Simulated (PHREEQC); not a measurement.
PHREEQC input (ion-association model, wateq4f.dat):

```
SOLUTION 1
  temp 4.4
  units mol/kgw
  pH 7 charge
  Se(4) 0.0021
  C(4) 0.091
  Na 0.491
  Cl 0.4
END
```

Output (species under 1e-08 mol/kgw left out):

```
Initial solution 1.

-----------------------------Solution composition------------------------------

	Elements           Molality       Moles

	C(4)              9.100e-02   9.100e-02
	Cl                4.000e-01   4.000e-01
	Na                4.910e-01   4.910e-01
	Se(4)             2.100e-03   2.100e-03

----------------------------Description of solution----------------------------

                                       pH  =   7.708      Charge balance
                                       pe  =   4.000
                        Activity of water  =   0.983
                 Ionic strength (mol/kgw)  =   4.822e-01
                       Mass of water (kg)  =   1.000e+00
                 Total alkalinity (eq/kg)  =   8.680e-02
                       Total CO2 (mol/kg)  =   9.100e-02
                       Temperature (°C)  =   4.40
                  Electrical balance (eq)  =  -2.409e-13
 Percent error, 100*(Cat-|An|)/(Cat+|An|)  =  -0.00
                               Iterations  =   6
                                  Total H  = 1.111011e+02
                                  Total O  = 5.578227e+01

----------------------------Distribution of species----------------------------

                                               Log       Log       Log    mole V
   Species          Molality    Activity  Molality  Activity     Gamma  cm³/mol

   OH-             1.365e-07   8.781e-08    -6.865    -7.056    -0.192     (0)
   H+              2.544e-08   1.961e-08    -7.595    -7.708    -0.113      0.00
   H2O             5.551e+01   9.834e-01     1.744    -0.007     0.000     18.02
C(4)          9.100e-02
   HCO3-           7.774e-02   5.447e-02    -1.109    -1.264    -0.154     (0)
   NaHCO3          9.471e-03   1.058e-02    -2.024    -1.975     0.048     (0)
   CO2             3.242e-03   3.623e-03    -2.489    -2.441     0.048     (0)
   CO3-2           3.154e-04   7.601e-05    -3.501    -4.119    -0.618     (0)
   NaCO3-          2.286e-04   1.602e-04    -3.641    -3.795    -0.154     (0)
Cl            4.000e-01
   Cl-             4.000e-01   2.617e-01    -0.398    -0.582    -0.184     (0)
Na            4.910e-01
   Na+             4.813e-01   3.455e-01    -0.318    -0.462    -0.144     (0)
   NaHCO3          9.471e-03   1.058e-02    -2.024    -1.975     0.048     (0)
   NaCO3-          2.286e-04   1.602e-04    -3.641    -3.795    -0.154     (0)
Se(4)         2.100e-03
   HSeO3-          1.502e-03   1.111e-03    -2.823    -2.954    -0.131     (0)
   SeO3-2          5.984e-04   1.791e-04    -3.223    -3.747    -0.524     (0)
   H2SeO3          1.096e-08   1.225e-08    -7.960    -7.912     0.048     (0)

------------------------------Saturation indices-------------------------------

  Phase               SI** log IAP   log K(277 K,   1 atm)

  CO2(g)           -1.26     -2.44   -1.18  CO2
  H2(g)           -23.42    -26.47   -3.05  H2
  H2O(g)           -2.09     -0.01    2.08  H2O
  Halite           -2.58     -1.04    1.53  NaCl
  Nahcolite        -0.98     -1.73   -0.75  NaHCO3
  Natron           -2.95     -5.11   -2.17  Na2CO3:10H2O
  O2(g)           -43.89    -46.60   -2.71  O2
  SeO2            -10.77    -19.15   -8.38  SeO2
  Thermonatrite    -5.33     -5.05    0.28  Na2CO3:H2O
  Trona            -6.97     -6.78    0.18  NaHCO3:Na2CO3:2H2O

**For a gas, SI = log10(fugacity). Fugacity = pressure * phi / 1 atm.
  For ideal gases, phi = 1.
```

This is a speciation only: nothing precipitates in the calculation. Constants without temperature data keep their 25 °C values here. Rows of some solids may be left out of the saturation table. The pe isn't typed and stays at its default of 4, so the indices of metals, sulfur and redox gases mean little. Solids whose constants lack an enthalpy keep their 25 °C log K in the table.
